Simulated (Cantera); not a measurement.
A freely propagating, adiabatic, planar premixed flame of 5.61 % C2H6, 19.8 % O2, 74.6 % N2, equivalence ratio 0.99, unburnt at 450 K and 0.750 atm; mixture-averaged transport, grid criteria slope 0.08 and curve 0.16, no radiation.

Detailed kinetics in Cantera: GRI-Mech 3.0 (53 species, 325 reactions). Burning velocities carry a grid error of a few per cent, more on coarse grids.

x: mole fraction of selected species; z is measured from the peak of heat release.

```json
[
 {"z (mm)": "-1.25", "T (K)": "450", "u (m/s)": "0.866", "x C2H6": "0.0560", "x O2": "0.198", "x CH4": "4.53e-7", "x C2H2": "1.03e-8", "x OH": "<1e-8", "x NO": "<1e-8"},
 {"z (mm)": "-0.834", "T (K)": "451", "u (m/s)": "0.870", "x C2H6": "0.0559", "x O2": "0.198", "x CH4": "5.28e-6", "x C2H2": "1.79e-7", "x OH": "<1e-8", "x NO": "<1e-8"},
 {"z (mm)": "-0.626", "T (K)": "457", "u (m/s)": "0.882", "x C2H6": "0.0557", "x O2": "0.197", "x CH4": "2.45e-5", "x C2H2": "1.11e-6", "x OH": "<1e-8", "x NO": "<1e-8"},
 {"z (mm)": "-0.417", "T (K)": "502", "u (m/s)": "0.976", "x C2H6": "0.0547", "x O2": "0.193", "x CH4": "0.000174", "x C2H2": "1.30e-5", "x OH": "2.08e-8", "x NO": "?"},
 {"z (mm)": "-0.209", "T (K)": "875", "u (m/s)": "1.74", "x C2H6": "0.0415", "x O2": "0.159", "x CH4": "0.00140", "x C2H2": "0.000200", "x OH": "1.97e-5", "x NO": "?"},
 {"z (mm)": "-0.104", "T (K)": "1304", "u (m/s)": "2.65", "x C2H6": "0.0196", "x O2": "0.118", "x CH4": "0.00261", "x C2H2": "0.000560", "x OH": "0.000206", "x NO": "?"},
 {"z (mm)": "0", "T (K)": "1712", "u (m/s)": "3.55", "x C2H6": "0.00154", "x O2": "0.0696", "x CH4": "0.00175", "x C2H2": "0.000922", "x OH": "0.00218", "x NO": "?"},
 {"z (mm)": "0.104", "T (K)": "1873", "u (m/s)": "3.89", "x C2H6": "5.90e-6", "x O2": "0.0415", "x CH4": "0.000223", "x C2H2": "0.000179", "x OH": "0.00631", "x NO": "?"},
 {"z (mm)": "0.209", "T (K)": "1916", "u (m/s)": "3.96", "x C2H6": "<1e-8", "x O2": "0.0311", "x CH4": "1.21e-5", "x C2H2": "6.77e-6", "x OH": "0.00841", "x NO": "?"},
 {"z (mm)": "0.417", "T (K)": "1964", "u (m/s)": "4.03", "x C2H6": "<1e-8", "x O2": "0.0251", "x CH4": "2.77e-8", "x C2H2": "<1e-8", "x OH": "0.00933", "x NO": "?"},
 {"z (mm)": "0.834", "T (K)": "2024", "u (m/s)": "4.14", "x C2H6": "<1e-8", "x O2": "0.0220", "x CH4": "<1e-8", "x C2H2": "<1e-8", "x OH": "0.00940", "x NO": "?"},
 {"z (mm)": "1.67", "T (K)": "2099", "u (m/s)": "4.27", "x C2H6": "<1e-8", "x O2": "0.0193", "x CH4": "<1e-8", "x C2H2": "<1e-8", "x OH": "0.00893", "x NO": "?"},
 {"z (mm)": "3.34", "T (K)": "2177", "u (m/s)": "4.41", "x C2H6": "<1e-8", "x O2": "0.0164", "x CH4": "<1e-8", "x C2H2": "<1e-8", "x OH": "0.00800", "x NO": "?"}
]
```

Problem. Some entries are withheld; supply them.

Solution. 
- -0.417, x NO: 7.13e-8
- -0.209, x NO: 1.46e-6
- -0.104, x NO: 4.12e-6
- 0, x NO: 8.61e-6
- 0.104, x NO: 1.47e-5
- 0.209, x NO: 1.89e-5
- 0.417, x NO: 2.34e-5
- 0.834, x NO: 2.94e-5
- 1.67, x NO: 4.01e-5
- 3.34, x NO: 6.00e-5
